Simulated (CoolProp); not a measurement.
The fluid at 347.06 K and 0.9 MPa flows at 0.82 m/s in a round tube of 25 mm bore and 0.25 µm roughness, fully developed (64/Re and Nu = 3.66 if laminar; Colebrook and Gnielinski if turbulent). The same conditions are run with several fluids, on thermodynamics alone (safety and materials aside).

Computed with CoolProp (reference Helmholtz-energy equation of state of each fluid (ammonia: Gao 2020; R404A: Lemmon 2003; C3F8 (R218): Lemmon 2006; R407C: Lemmon 2003; CHF3 (R23): Penoncello 2003)). Blends and air are pseudo-pure fits.

```csv
fluid,Reynolds number,Darcy friction factor,pressure drop (Pa/m),heat-transfer coefficient (W/(m² K)),mass flow (kg/h)
ammonia,9740,0.0311,2.35,___,___
R404A,47800,0.0211,___,79.4,48.5
C3F8 (R218),93100,0.0183,___,124,___
R407C,41600,0.0218,8.63,69.6,42.6
CHF3 (R23),27100,0.0241,7.37,49.2,33.0
```

Question: Fill in the missing entries.

Answer: 
- ammonia, heat-transfer coefficient (W/(m² K)): 41.2
- ammonia, mass flow (kg/h): 8.14
- R404A, pressure drop (Pa/m): 9.52
- C3F8 (R218), pressure drop (Pa/m): 16.4
- C3F8 (R218), mass flow (kg/h): 96.7

Transport values come from each fluid's own correlations; those of C3F8 (R218) are estimates that may be off by 10 % or more.
